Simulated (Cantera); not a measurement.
Mixture: 2.72 % C2H4, 15.7 % O2, 81.6 % N2, equivalence ratio 0.52, at 750 Torr, adiabatic and at constant volume. Ignition delay is the time to a rise of 400 K.

Computed with Cantera and GRI-Mech 3.0 (53 species, 325 reactions). GRI-Mech 3.0 was tuned for natural gas; its chemistry of ethylene as a main component is partial and can be far from experiment. Where the delays flatten at high temperature, the 400 K rule measures the pace of heat release, not the induction time.

**Question.** Predict: delay at 1198 K; delay at 1348 K; delay at 1498 K; delay at 1648 K; delay at 1798 K; apparent activation energy between 1648 and 1798 K.

**Answer.** 
```
Property                                               Result
--------------------------------------------------  ---------
delay at 1198 K                                      0.403 ms
delay at 1348 K                                      0.101 ms
delay at 1498 K                                       48.4 µs
delay at 1648 K                                       28.3 µs
delay at 1798 K                                       18.4 µs
apparent activation energy between 1648 and 1798 K  71 kJ/mol
```
